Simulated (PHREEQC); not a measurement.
PHREEQC input (ion-association model, phreeqc.dat):

```
SOLUTION 1
  temp 25
  units mmol/kgw
  pH 7 charge
  B 3.7
  P 2.1
  N(-3) 4.2
END
```

Output (species under 1e-08 mol/kgw left out):

```
Initial solution 1.

-----------------------------Solution composition------------------------------

	Elements           Molality       Moles

	B                 3.700e-03   3.700e-03
	N(-3)             4.200e-03   4.200e-03
	P                 2.100e-03   2.100e-03

----------------------------Description of solution----------------------------

                                       pH  =   7.859      Charge balance
                                       pe  =   4.000
    Specific Conductance (µS/cm,  25°C)  = 459
                        Density (g/cm³)  =   0.99731
                               Volume (L)  =   1.00320
                        Activity of water  =   1.000
                 Ionic strength (mol/kgw)  =   5.834e-03
                       Mass of water (kg)  =   1.000e+00
                 Total alkalinity (eq/kg)  =   2.100e-03
                       Temperature (°C)  =  25.00
                  Electrical balance (eq)  =  -2.119e-15
 Percent error, 100*(Cat-|An|)/(Cat+|An|)  =  -0.00
                               Iterations  =   5
                                  Total H  = 1.110424e+02
                                  Total O  = 5.552572e+01

----------------------------Distribution of species----------------------------

                                               Log       Log       Log    mole V
   Species          Molality    Activity  Molality  Activity     Gamma  cm³/mol

   OH-             7.936e-07   7.308e-07    -6.100    -6.136    -0.036     -4.06
   H+              1.490e-08   1.385e-08    -7.827    -7.859    -0.032      0.00
   H2O             5.551e+01   9.998e-01     1.744    -0.000     0.000     18.07
B             3.700e-03
   H3BO3           3.540e-03   3.545e-03    -2.451    -2.450     0.001     39.23
   H2BO3-          1.598e-04   1.473e-04    -3.796    -3.832    -0.035     (0)
N(-3)         4.200e-03
   NH4+            4.047e-03   3.720e-03    -2.393    -2.430    -0.037     18.00
   NH3             1.529e-04   1.531e-04    -3.816    -3.815     0.001     24.42
P             2.100e-03
   HPO4-2          1.786e-03   1.299e-03    -2.748    -2.886    -0.138      6.88
   H2PO4-          3.135e-04   2.897e-04    -3.504    -3.538    -0.034     33.26
   PO4-3           8.805e-08   4.228e-08    -7.055    -7.374    -0.319    -22.87

------------------------------Saturation indices-------------------------------

  Phase               SI** log IAP   log K(298 K,   1 atm)

  H2(g)           -23.77    -26.87   -3.10  H2
  H2O(g)           -1.50     -0.00    1.50  H2O
  NH3(g)           -5.61     -3.82    1.80  NH3
  O2(g)           -35.75    -38.65   -2.89  O2

**For a gas, SI = log10(fugacity). Fugacity = pressure * phi / 1 atm.
  For ideal gases, phi = 1.
```

Precipitation was switched off in this run. Species that the database lacks are ignored. Rows of some solids may be left out of the saturation table. The pe isn't typed and stays at its default of 4, so the indices of metals, sulfur and redox gases mean little.
